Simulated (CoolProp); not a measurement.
A single-stage vapour-compression cycle with the fluid: evaporating at 247.15 K (dew point), condensing at 307.15 K (bubble point), superheat 5 K, subcooling 0 K, compressor efficiency 0.85, no pressure losses. The same conditions are run with several fluids, on thermodynamics alone (safety and materials aside).

Computed with CoolProp (reference Helmholtz-energy equation of state of each fluid (R142b: Lemmon 2006; hydrogen chloride: Thol 2018; cis-2-butene: Lemmon 2005; R1336mzz(E): Akasaka 2023; R1234ze(E): Thol 2016; chlorine: Thol 2021)).

**Question.** Rank R142b, hydrogen chloride, cis-2-butene, R1336mzz(E), R1234ze(E), chlorine by cooling COP, highest first.

**Answer.** cis-2-butene (2.82), R142b (2.75), chlorine (2.73), R1234ze(E) (2.56), R1336mzz(E) (2.50), hydrogen chloride (2.16)

```
fluid              pressure ratio  discharge temperature (K)  refrigerating effect (kJ/kg)  volumetric capacity (kJ/m³)
-----------------  --------------  -------------------------  ----------------------------  ---------------------------
R142b                        9.12                      331.0                           160                          381
hydrogen chloride            4.71                      407.4                           242                         6010
cis-2-butene                 10.2                      336.4                           318                          240
R1336mzz(E)                  13.0                      308.7                           101                          161
R1234ze(E)                   8.78                      319.1                           124                          512
chlorine                     6.92                      429.4                           226                         1120
```
